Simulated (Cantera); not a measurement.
A Cantera script and what it prints.

```python
import numpy as np
import cantera as ct

gas_names = """
    O3 TiO CO2 CO
""".split()
cond_names = """
    Ti2O3(a) Ti2O3(b) Ti2O3(L) TiO(a) TiO(b) TiO(L) Ti(a) Ti(b) Ti(L) Ti4O7(s) Ti4O7(L) Ti3O5(a)
    Ti3O5(b) Ti3O5(L)
""".split()


# ... load() reads the species with a 1 bar reference pressure and builds the phases ...
species = {s.name: s for s in load("nasa_gas.yaml", gas_names) + load("nasa_condensed.yaml", cond_names)}
# Each term lists the table entries of one substance; the one whose range holds T is used.
reactions = {
    '3 Ti2O3 = O3(g) + 6 TiO':
        [(-3, ['Ti2O3(a)', 'Ti2O3(b)', 'Ti2O3(L)']), (1, ['O3']), (6, ['TiO(a)', 'TiO(b)', 'TiO(L)'])],
    '3 Ti + Ti4O7 = 7 TiO(g)':
        [(-3, ['Ti(a)', 'Ti(b)', 'Ti(L)']), (-1, ['Ti4O7(s)', 'Ti4O7(L)']), (7, ['TiO'])],
    '4 Ti3O5 + CO2(g) = CO(g) + 3 Ti4O7':
        [(-4, ['Ti3O5(a)', 'Ti3O5(b)', 'Ti3O5(L)']), (-1, ['CO2']), (1, ['CO']), (3, ['Ti4O7(s)', 'Ti4O7(L)'])],
}


def pick(names, T):
    return next(species[n] for n in names if species[n].thermo.min_temp <= T <= species[n].thermo.max_temp)


results = []
for label, terms in reactions.items():
    print(label)
    print("     T/K   dH/kJ  dS/(J/K)   dG/kJ   log10 K")
    for T in [300, 2448, 2523, 2598, 2673, 2748, 2823, 2898]:
        used = [(nu, pick(names, T)) for nu, names in terms]
        dH = sum(nu * s.thermo.h(T) for nu, s in used) / 1e6
        dS = sum(nu * s.thermo.s(T) for nu, s in used) / 1e3
        dG = dH - T * dS / 1e3
        logK = -dG * 1e6 / (ct.gas_constant * T * np.log(10))
        results.append((label, T, dH, dS, dG, logK, [s.name for _, s in used]))
        print(f"{T:8g} {dH:8.1f} {dS:8.1f} {dG:8.1f} {logK:8.2f}")
```

It prints:

```
3 Ti2O3 = O3(g) + 6 TiO
     T/K   dH/kJ  dS/(J/K)   dG/kJ   log10 K
     300   1448.2    215.0   1383.7  -240.92
    2448   1399.1    162.6   1001.0   -21.36
    2523   1399.9    163.0    988.8   -20.47
    2598   1400.9    163.3    976.6   -19.63
    2673   1401.9    163.7    964.3   -18.84
    2748   1403.1    164.2    952.0   -18.10
    2823   1404.4    164.6    939.7   -17.39
    2898   1405.8    165.1    927.3   -16.71
3 Ti + Ti4O7 = 7 TiO(g)
     T/K   dH/kJ  dS/(J/K)   dG/kJ   log10 K
     300   3785.2   1343.0   3382.3  -588.90
    2448   3178.4    930.0    901.7   -19.24
    2523   3160.9    923.0    832.2   -17.23
    2598   3143.4    916.2    763.2   -15.34
    2673   3126.1    909.6    694.7   -13.58
    2748   3108.8    903.2    626.8   -11.91
    2823   3091.5    897.0    559.3   -10.35
    2898   3074.4    891.0    492.2    -8.87
4 Ti3O5 + CO2(g) = CO(g) + 3 Ti4O7
     T/K   dH/kJ  dS/(J/K)   dG/kJ   log10 K
     300    -94.0     62.7   -112.8    19.64
    2448   -162.5    -35.2    -76.4     1.63
    2523   -161.9    -34.9    -73.8     1.53
    2598   -161.2    -34.7    -71.2     1.43
    2673   -160.5    -34.4    -68.6     1.34
    2748   -159.9    -34.2    -66.0     1.25
    2823   -159.3    -33.9    -63.4     1.17
    2898   -158.6    -33.7    -60.9     1.10
```

Cantera with NASA thermochemical tables; ideal gases at 1 bar, condensed phases pure. TiO: taken at fixed stoichiometry. Condensed species are held in their standard states even where they would react or evaporate.
